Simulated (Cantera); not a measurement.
Predominance diagram of Mg at 1377 °C against the partial pressures of O₂ and F₂ (log10, bar). Standard-state values (1 bar) from the NASA 1993 polynomials, evaluated with Cantera. Candidates: Mg(l), MgF₂(l), MgO(s). Only these pure phases compete in this equilibrium. Not in the tables: oxide halides.

Problem. Which phase is stable at these pairs, and which metal-bearing vapour leads over it? (-16, -10.9); (-5, -7.3); (-17, -7.3); (-12, -18.2); (-19, 0); (-2, -9.1); (-11, 0)

Solution. 
```csv
log p(O₂),log p(F₂),phase,chief vapour,log p (bar)
-16,-10.9,MgF₂(l),MgF₂,-3.2
-5,-7.3,MgF₂(l),MgF₂,-3.2
-17,-7.3,MgF₂(l),MgF₂,-3.2
-12,-18.2,MgF₂(l),MgF₂,-3.2
-19,0,MgF₂(l),MgF₂,-3.2
-2,-9.1,MgF₂(l),MgF₂,-3.2
-11,0,MgF₂(l),MgF₂,-3.2
```
